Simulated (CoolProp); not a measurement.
500 sccm (0 °C, 1 atm) of nitrogen bubbles through liquid acetone at 273 K and leaves saturated at a total pressure of 0.15 MPa (ideal gas phase). Each further row changes one setting.

Values from CoolProp's reference Helmholtz-energy equation of state, Lemmon 2006. It is a short technical equation, of lower accuracy than the large ones.

```json
[
 {"case": "as stated", "vapour pressure (kPa)": "9.23", "mole fraction of vapour": "(withheld)", "delivery (mg/min)": "84.9", "delivery (sccm)": "32.8", "change of delivery for a bath 1 K warmer (%)": "5.8"},
 {"case": "bath temperature 278 K", "vapour pressure (kPa)": "(withheld)", "mole fraction of vapour": "0.0797", "delivery (mg/min)": "(withheld)", "delivery (sccm)": "(withheld)", "change of delivery for a bath 1 K warmer (%)": "5.7"},
 {"case": "total pressure 0.3 MPa", "vapour pressure (kPa)": "9.23", "mole fraction of vapour": "0.0308", "delivery (mg/min)": "41.1", "delivery (sccm)": "15.9", "change of delivery for a bath 1 K warmer (%)": "5.6"}
]
```

Problem. What belongs in the gaps?

Solution. 
- as stated, mole fraction of vapour: 0.0615
- bath temperature 278 K, vapour pressure (kPa): 12.0
- bath temperature 278 K, delivery (mg/min): 112
- bath temperature 278 K, delivery (sccm): 43.3
